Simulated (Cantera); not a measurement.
A perfectly stirred reactor is fed with 2.71 % C₂H₆, 0.465 % O₂, 96.8 % N₂, equivalence ratio 20, at 1000000 Pa; it is held at 1550 K, and followed from long to short residence time.

Model: GRI-Mech 3.0 (53 species, 325 reactions), integrated in Cantera. GRI-Mech 3.0 stops at C3 and has no aromatics, soot or wall deposition, so with more carbon than oxygen in the feed, carbon stays in small species such as C2H2 where larger ones or solid carbon would form.

Q: Predict: x(C₂H₆) at τ = 0.300 s; x(O₂) at τ = 0.300 s; x(C₂H) at τ = 0.300 s; x(HO₂) at τ = 0.300 s; x(C₂H₄) at τ = 0.300 s; x(C₂H₆) at τ = 55.0 ms; x(O₂) at τ = 55.0 ms; x(C₂H) at τ = 55.0 ms; x(HO₂) at τ = 55.0 ms; x(C₂H₄) at τ = 55.0 ms.

A: 
* **x(C₂H₆) at τ = 0.300 s**: 3.25e-5
* **x(O₂) at τ = 0.300 s**: 4.87e-5
* **x(C₂H) at τ = 0.300 s**: 3.03e-9
* **x(HO₂) at τ = 0.300 s**: 1.57e-8
* **x(C₂H₄) at τ = 0.300 s**: 0.00112
* **x(C₂H₆) at τ = 55.0 ms**: 0.000112
* **x(O₂) at τ = 55.0 ms**: 0.000160
* **x(C₂H) at τ = 55.0 ms**: 4.73e-9
* **x(HO₂) at τ = 55.0 ms**: 6.28e-8
* **x(C₂H₄) at τ = 55.0 ms**: 0.00140
